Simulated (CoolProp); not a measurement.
A single-stage vapour-compression cycle with CHF3 (R23): evaporating at 203.15 K (dew point), condensing at 271.15 K (bubble point), superheat 2 K, subcooling 2 K, compressor efficiency 0.7, no pressure losses. Each further row changes one setting.

Computed with CoolProp (reference Helmholtz-energy equation of state, Penoncello 2003).

| case | cooling COP | pressure ratio | discharge temperature (K) | refrigerating effect (kJ/kg) | volumetric capacity (kJ/m³) |
|---|---|---|---|---|---|
| as stated | ? | 12.2 | 360.7 | 137 | 1160 |
| evaporating temperature 208.15 K | ? | 9.55 | 350.8 | 139 | ? |
| condensing temperature 266.15 K | 1.54 | 10.6 | ? | 146 | 1230 |
| subcooling 7 K | 1.44 | 12.2 | 360.7 | 146 | 1230 |
| superheat 12 K | ? | 12.2 | 375.1 | ? | 1150 |
| compressor efficiency 0.6 | ? | 12.2 | 378.9 | 137 | 1160 |

Problem. Some entries are withheld; supply them.

Solution. 
- as stated, cooling COP: 1.36
- evaporating temperature 208.15 K, cooling COP: 1.55
- evaporating temperature 208.15 K, volumetric capacity (kJ/m³): 1490
- condensing temperature 266.15 K, discharge temperature (K): 351.1
- superheat 12 K, cooling COP: 1.35
- superheat 12 K, refrigerating effect (kJ/kg): 145
- compressor efficiency 0.6, cooling COP: 1.17
